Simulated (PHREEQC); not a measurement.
Part of a PHREEQC output (ion-association model, phreeqc.dat) (species under 1e-09 mol/kgw left out):

```
Initial solution 1.

-----------------------------Solution composition------------------------------

	Elements           Molality       Moles

	C(4)              2.000e-01   2.000e-01
	Na                2.000e-01   2.000e-01

----------------------------Description of solution----------------------------

                                       pH  =   7.920      Charge balance
                                       pe  =   4.000
    Specific Conductance (µS/cm,  25°C)  = 14024
                        Density (g/cm³)  =   1.00909
                               Volume (L)  =   1.00758
                        Activity of water  =   0.993
                 Ionic strength (mol/kgw)  =   1.894e-01
                       Mass of water (kg)  =   1.000e+00
                 Total alkalinity (eq/kg)  =   2.000e-01
                       Total CO2 (mol/kg)  =   2.000e-01
                       Temperature (°C)  =  25.00
                  Electrical balance (eq)  =  -4.665e-14
 Percent error, 100*(Cat-|An|)/(Cat+|An|)  =  -0.00
                               Iterations  =   6
                                  Total H  = 1.112053e+02
                                  Total O  = 5.610266e+01

----------------------------Distribution of species----------------------------

                                               Log       Log       Log    mole V
   Species          Molality    Activity  Molality  Activity     Gamma  cm³/mol

   OH-             1.176e-06   8.365e-07    -5.930    -6.078    -0.148     -3.52
   H+              1.503e-08   1.202e-08    -7.823    -7.920    -0.097      0.00
   H2O             5.551e+01   9.934e-01     1.744    -0.003     0.000     18.07
C(4)          2.000e-01
   HCO3-           1.825e-01   1.368e-01    -0.739    -0.864    -0.125     25.50
   NaHCO3          1.037e-02   1.084e-02    -1.984    -1.965     0.019      1.80
   CO2             3.562e-03   3.721e-03    -2.448    -2.429     0.019     34.43
   NaCO3-          1.870e-03   1.400e-03    -2.728    -2.854    -0.126      0.24
   CO3-2           1.692e-03   5.336e-04    -2.772    -3.273    -0.501     -3.66
   (CO2)2          2.433e-07   2.541e-07    -6.614    -6.595     0.019     68.87
Na            2.000e-01
   Na+             1.878e-01   1.409e-01    -0.726    -0.851    -0.125     -0.95
   NaHCO3          1.037e-02   1.084e-02    -1.984    -1.965     0.019      1.80
   NaCO3-          1.870e-03   1.400e-03    -2.728    -2.854    -0.126      0.24

------------------------------Saturation indices-------------------------------

  Phase               SI** log IAP   log K(298 K,   1 atm)

  CO2(g)           -0.96     -2.43   -1.47  CO2
  H2(g)           -23.89    -26.99   -3.10  H2
  H2O(g)           -1.51     -0.00    1.50  H2O
  O2(g)           -35.51    -38.41   -2.89  O2

**For a gas, SI = log10(fugacity). Fugacity = pressure * phi / 1 atm.
  For ideal gases, phi = 1.
```

What share of the Na does its main species hold, and what mean charge does dissolved Na carry?

Na+ holds 94 % of the Na; over all its species the charge per Na is 0.93.

Precipitation was switched off in this run. Rows of some solids may be left out of the saturation table. The pe isn't typed and stays at its default of 4, so the indices of metals, sulfur and redox gases mean little.
